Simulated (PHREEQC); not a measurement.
Part of a PHREEQC output (ion-association model, wateq4f.dat) (species under 1e-09 mol/kgw left out):

```
Initial solution 1.

-----------------------------Solution composition------------------------------

	Elements           Molality       Moles

	B                 1.900e-02   1.900e-02
	C(4)              5.586e-03   5.586e-03  Equilibrium with CO2(g)
	Cl                2.400e-03   2.400e-03
	Li                2.400e-03   2.400e-03
	Na                2.200e-03   2.200e-03

----------------------------Description of solution----------------------------

                                       pH  =   6.128      Charge balance
                                       pe  =   4.000
                        Activity of water  =   0.999
                 Ionic strength (mol/kgw)  =   4.599e-03
                       Mass of water (kg)  =   1.000e+00
                 Total alkalinity (eq/kg)  =   2.200e-03
                       Total CO2 (mol/kg)  =   5.586e-03
                       Temperature (°C)  =  25.00
                  Electrical balance (eq)  =  -1.836e-13
 Percent error, 100*(Cat-|An|)/(Cat+|An|)  =  -0.00
                               Iterations  =  10
                                  Total H  = 1.110716e+02
                                  Total O  = 5.557657e+01

----------------------------Distribution of species----------------------------

                                               Log       Log       Log    mole V
   Species          Molality    Activity  Molality  Activity     Gamma  cm³/mol

   H+              7.957e-07   7.446e-07    -6.099    -6.128    -0.029      0.00
   OH-             1.447e-08   1.344e-08    -7.840    -7.872    -0.032     (0)
   H2O             5.551e+01   9.995e-01     1.744    -0.000     0.000     18.07
B             1.900e-02
   H3BO3           1.898e-02   1.900e-02    -1.722    -1.721     0.000     (0)
   H2BO3-          1.584e-05   1.469e-05    -4.800    -4.833    -0.033     (0)
C(4)          5.586e-03
   CO2             3.401e-03   3.405e-03    -2.468    -2.468     0.000     (0)
   HCO3-           2.182e-03   2.033e-03    -2.661    -2.692    -0.031     (0)
   NaHCO3          2.334e-06   2.337e-06    -5.632    -5.631     0.000     (0)
   CO3-2           1.701e-07   1.280e-07    -6.769    -6.893    -0.123     (0)
   NaCO3-          5.232e-09   4.873e-09    -8.281    -8.312    -0.031     (0)
Cl            2.400e-03
   Cl-             2.400e-03   2.229e-03    -2.620    -2.652    -0.032     (0)
Li            2.400e-03
   Li+             2.400e-03   2.237e-03    -2.620    -2.650    -0.031     (0)
Na            2.200e-03
   Na+             2.198e-03   2.044e-03    -2.658    -2.689    -0.031     (0)
   NaHCO3          2.334e-06   2.337e-06    -5.632    -5.631     0.000     (0)
   NaCO3-          5.232e-09   4.873e-09    -8.281    -8.312    -0.031     (0)

------------------------------Saturation indices-------------------------------

  Phase               SI** log IAP   log K(298 K,   1 atm)

  CO2(g)           -1.00     -2.47   -1.47  CO2
  H2(g)           -20.26    -23.41   -3.15  H2
  H2O(g)           -1.51     -0.00    1.51  H2O
  Halite           -6.92     -5.34    1.58  NaCl
  Nahcolite        -4.83     -5.38   -0.55  NaHCO3
  Natron          -10.96    -12.27   -1.31  Na2CO3:10H2O
  O2(g)           -42.68    -45.57   -2.89  O2
  Thermonatrite   -12.40    -12.27    0.12  Na2CO3:H2O
  Trona           -16.86    -17.65   -0.80  NaHCO3:Na2CO3:2H2O

**For a gas, SI = log10(fugacity). Fugacity = pressure * phi / 1 atm.
  For ideal gases, phi = 1.
```

Q: What share of the C does its main species hold, and what mean charge does dissolved C carry?

A: CO2 holds 61 % of the C; over all its species the charge per C is -0.39.

This is a speciation only: nothing precipitates in the calculation. Rows of some solids may be left out of the saturation table. The pe isn't typed and stays at its default of 4, so the indices of metals, sulfur and redox gases mean little.
